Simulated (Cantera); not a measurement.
What does this Cantera script print?

```python
import numpy as np
import cantera as ct

gas_names = [...]  # 136 gases of nasa_gas.yaml made of C, H, N, O
cond_names = """
    C(gr) C6H6(L) C7H8(L) C8H18(L),n-octa H2O(s) H2O(L)
""".split()


# ... load() reads the species with a 1 bar reference pressure and builds the phases ...
atoms = {
    'C2H5OH': {'C': 2, 'H': 6, 'O': 1},
    'H2O': {'H': 2, 'O': 1},
    'N2': {'N': 2},
    'H2': {'H': 2},
}
top_T = {'C(gr)': 4500}  # K; cautious upper limits of use, not melting points


# ... equilibrate(T, P, feed) seeds the gas with the atoms and calls Mixture.equilibrate('TP', solver="vcs", rtol=1e-11, max_steps=5000) ...
results = []
P = 133.322  # Pa
for T in [800, 950, 1100, 1250, 1400, 1550, 1700, 1850, 2000, 2150, 2300, 2450]:
    for m in [0.22, 0.26, 0.31, 0.36, 0.43, 0.51, 0.6, 0.71, 0.85, 1, 1.2, 1.4, 1.7]:
        feed = {'C2H5OH': 1, 'H2O': m, 'N2': 19, 'H2': 15}  # mol
        mix = equilibrate(T, P, feed)
        results.append((T, P, feed, dict(zip(mix.species_names, mix.species_moles))))

for T, P, feed, n in results:
    print(f"{T:7g} {feed['H2O']:10.4g}  " + (" + ".join(c for c in cond_names if n.get(c, 0) > 1e-12) or "gas only"))
```

Result:

```
    800       0.22  C(gr)
    800       0.26  C(gr)
    800       0.31  C(gr)
    800       0.36  C(gr)
    800       0.43  C(gr)
    800       0.51  C(gr)
    800        0.6  C(gr)
    800       0.71  C(gr)
    800       0.85  C(gr)
    800          1  C(gr)
    800        1.2  gas only
    800        1.4  gas only
    800        1.7  gas only
    950       0.22  C(gr)
    950       0.26  C(gr)
    950       0.31  C(gr)
    950       0.36  C(gr)
    950       0.43  C(gr)
    950       0.51  C(gr)
    950        0.6  C(gr)
    950       0.71  C(gr)
    950       0.85  C(gr)
    950          1  gas only
    950        1.2  gas only
    950        1.4  gas only
    950        1.7  gas only
   1100       0.22  C(gr)
   1100       0.26  C(gr)
   1100       0.31  C(gr)
   1100       0.36  C(gr)
   1100       0.43  C(gr)
   1100       0.51  C(gr)
   1100        0.6  C(gr)
   1100       0.71  C(gr)
   1100       0.85  C(gr)
   1100          1  gas only
   1100        1.2  gas only
   1100        1.4  gas only
   1100        1.7  gas only
   1250       0.22  C(gr)
   1250       0.26  C(gr)
   1250       0.31  C(gr)
   1250       0.36  C(gr)
   1250       0.43  C(gr)
   1250       0.51  C(gr)
   1250        0.6  C(gr)
   1250       0.71  C(gr)
   1250       0.85  C(gr)
   1250          1  gas only
   1250        1.2  gas only
   1250        1.4  gas only
   1250        1.7  gas only
   1400       0.22  C(gr)
   1400       0.26  C(gr)
   1400       0.31  C(gr)
   1400       0.36  C(gr)
   1400       0.43  C(gr)
   1400       0.51  C(gr)
   1400        0.6  C(gr)
   1400       0.71  C(gr)
   1400       0.85  C(gr)
   1400          1  gas only
   1400        1.2  gas only
   1400        1.4  gas only
   1400        1.7  gas only
   1550       0.22  C(gr)
   1550       0.26  C(gr)
   1550       0.31  C(gr)
   1550       0.36  C(gr)
   1550       0.43  C(gr)
   1550       0.51  C(gr)
   1550        0.6  C(gr)
   1550       0.71  C(gr)
   1550       0.85  C(gr)
   1550          1  gas only
   1550        1.2  gas only
   1550        1.4  gas only
   1550        1.7  gas only
   1700       0.22  C(gr)
   1700       0.26  C(gr)
   1700       0.31  C(gr)
   1700       0.36  C(gr)
   1700       0.43  C(gr)
   1700       0.51  C(gr)
   1700        0.6  C(gr)
   1700       0.71  C(gr)
   1700       0.85  C(gr)
   1700          1  gas only
   1700        1.2  gas only
   1700        1.4  gas only
   1700        1.7  gas only
   1850       0.22  C(gr)
   1850       0.26  C(gr)
   1850       0.31  C(gr)
   1850       0.36  C(gr)
   1850       0.43  C(gr)
   1850       0.51  C(gr)
   1850        0.6  C(gr)
   1850       0.71  C(gr)
   1850       0.85  gas only
   1850          1  gas only
   1850        1.2  gas only
   1850        1.4  gas only
   1850        1.7  gas only
   2000       0.22  C(gr)
   2000       0.26  C(gr)
   2000       0.31  C(gr)
   2000       0.36  C(gr)
   2000       0.43  C(gr)
   2000       0.51  C(gr)
   2000        0.6  C(gr)
   2000       0.71  gas only
   2000       0.85  gas only
   2000          1  gas only
   2000        1.2  gas only
   2000        1.4  gas only
   2000        1.7  gas only
   2150       0.22  C(gr)
   2150       0.26  C(gr)
   2150       0.31  C(gr)
   2150       0.36  C(gr)
   2150       0.43  C(gr)
   2150       0.51  gas only
   2150        0.6  gas only
   2150       0.71  gas only
   2150       0.85  gas only
   2150          1  gas only
   2150        1.2  gas only
   2150        1.4  gas only
   2150        1.7  gas only
   2300       0.22  gas only
   2300       0.26  gas only
   2300       0.31  gas only
   2300       0.36  gas only
   2300       0.43  gas only
   2300       0.51  gas only
   2300        0.6  gas only
   2300       0.71  gas only
   2300       0.85  gas only
   2300          1  gas only
   2300        1.2  gas only
   2300        1.4  gas only
   2300        1.7  gas only
   2450       0.22  gas only
   2450       0.26  gas only
   2450       0.31  gas only
   2450       0.36  gas only
   2450       0.43  gas only
   2450       0.51  gas only
   2450        0.6  gas only
   2450       0.71  gas only
   2450       0.85  gas only
   2450          1  gas only
   2450        1.2  gas only
   2450        1.4  gas only
   2450        1.7  gas only
```

These are equilibrium values from Cantera (NASA tables, ideal gas, pure condensed phases), not measurements of a reactor.
